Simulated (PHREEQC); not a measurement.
Part of a PHREEQC output (ion-association model, wateq4f.dat) (species under 1e-09 mol/kgw left out):

```
Initial solution 1.

-----------------------------Solution composition------------------------------

	Elements           Molality       Moles

	F                 2.541e-01   2.541e-01
	N(-3)             1.200e-01   1.200e-01
	S(6)              8.900e-04   8.900e-04
	Si                6.900e-04   6.900e-04

----------------------------Description of solution----------------------------

                                       pH  =   3.120      Charge balance
                                       pe  =   4.000
                        Activity of water  =   0.994
                 Ionic strength (mol/kgw)  =   1.219e-01
                       Mass of water (kg)  =   1.000e+00
                 Total alkalinity (eq/kg)  =  -1.359e-01
                       Temperature (°C)  =  25.00
                  Electrical balance (eq)  =   4.494e-15
 Percent error, 100*(Cat-|An|)/(Cat+|An|)  =   0.00
                               Iterations  =  11
                                  Total H  = 1.116256e+02
                                  Total O  = 5.550978e+01

----------------------------Distribution of species----------------------------

                                               Log       Log       Log    mole V
   Species          Molality    Activity  Molality  Activity     Gamma  cm³/mol

   H+              9.289e-04   7.592e-04    -3.032    -3.120    -0.088      0.00
   H2O             5.551e+01   9.944e-01     1.744    -0.002     0.000     18.07
F             2.541e-01
   F-              9.087e-02   6.782e-02    -1.042    -1.169    -0.127     (0)
   HF              7.508e-02   7.721e-02    -1.124    -1.112     0.012     (0)
   HF2-            2.692e-02   2.009e-02    -1.570    -1.697    -0.127     (0)
   H2F2            1.511e-02   1.554e-02    -1.821    -1.809     0.012     (0)
   SiF6-2          6.900e-04   2.433e-04    -3.161    -3.614    -0.453     (0)
N(-3)         1.200e-01
   NH4+            1.197e-01   9.220e-02    -0.922    -1.035    -0.113     (0)
   NH4SO4-         3.045e-04   2.346e-04    -3.516    -3.630    -0.113     (0)
   NH3             6.921e-08   6.921e-08    -7.160    -7.160     0.000     (0)
S(6)          8.900e-04
   SO4-2           5.664e-04   1.975e-04    -3.247    -3.704    -0.458     (0)
   NH4SO4-         3.045e-04   2.346e-04    -3.516    -3.630    -0.113     (0)
   HSO4-           1.911e-05   1.458e-05    -4.719    -4.836    -0.117     (0)
Si            6.900e-04
   SiF6-2          6.900e-04   2.433e-04    -3.161    -3.614    -0.453     (0)

------------------------------Saturation indices-------------------------------

  Phase               SI** log IAP   log K(298 K,   1 atm)

  Chalcedony      -10.76    -14.31   -3.55  SiO2
  Cristobalite    -10.72    -14.31   -3.59  SiO2
  H2(g)           -14.24    -17.39   -3.15  H2
  H2O(g)           -1.51     -0.00    1.51  H2O
  NH3(g)           -8.93     -7.16    1.77  NH3
  O2(g)           -54.71    -57.61   -2.89  O2
  Quartz          -10.33    -14.31   -3.98  SiO2
  Silicagel       -11.29    -14.31   -3.02  SiO2
  SiO2(a)         -11.60    -14.31   -2.71  SiO2

**For a gas, SI = log10(fugacity). Fugacity = pressure * phi / 1 atm.
  For ideal gases, phi = 1.
```

Problem. What share of the F does its main species hold, and what mean charge does dissolved F carry?

Solution. F- holds 36 % of the F; over all its species the charge per F is -0.47.

Precipitation was switched off in this run. Species that the database lacks are ignored. wateq4f.dat counts part of the HF as a dimer, H2F2, which phreeqc.dat doesn't know; its constant is uncertain. SiF6-2 is the database's only silicon fluoride. Rows of some solids may be left out of the saturation table. The pe isn't typed and stays at its default of 4, so the indices of metals, sulfur and redox gases mean little.
